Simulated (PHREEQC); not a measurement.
0.88 g of hydrous ferric oxide (600 m²/g; 0.2 weak and 0.005 strong sites per Fe, Dzombak-Morel constants, diffuse double layer) in 1 kg of water with 0.05 mol/kgw of an inert sodium salt and 9.5e-06 mol/kgw MnCl2, 0.0019 mol/kgw CdCl2 and 0.00047 mol/kgw CuSO4, at 25 °C; the pH is set by adding NaOH or the inert anion's acid. No oxygen is let in. No CO2 enters from the air. Precipitation was switched off in this run.

Base run: PHREEQC, ion-association model, wateq4f.dat. Each further column changes one thing. The table gives S sorbed (%).

| pH | base | no electrostatic term (-no_edl) | background salt from 0.05 to 0.005 mol/kgw | oxide from 0.88 to 4.4 g/kgw | 0.00048 mol/kgw ZnCl2 added |
|---|---|---|---|---|---|
| 4 | 97.6 | 0.2 | 99.8 | 99.9 | 97.5 |
| 4.75 | 93.7 | 0.2 | 98.7 | 99.8 | 93.5 |
| 5.88 | 70.0 | 0.2 | 83.7 | 97.6 | 70.1 |
| 6.62 | 48.5 | 0.1 | 63.9 | 86.0 | 53.0 |
| 7.38 | 35.5 | 0.1 | 51.1 | 50.6 | 41.6 |
| 8.12 | 17.2 | 0.0 | 28.6 | 8.8 | 20.6 |
| 9.25 | 1.5 | 0.0 | 3.0 | 0.1 | 1.6 |
| 10 | 0.2 | 0.0 | 0.4 | 0.0 | 0.2 |

In at least one series the solution becomes supersaturated in solids that the run did not let form, among them Cu(OH)2, Brochantite, Antlerite, Atacamite, Cd(OH)2. The database's constant for dissolved Cu(OH)2 is higher than later reviews accept.
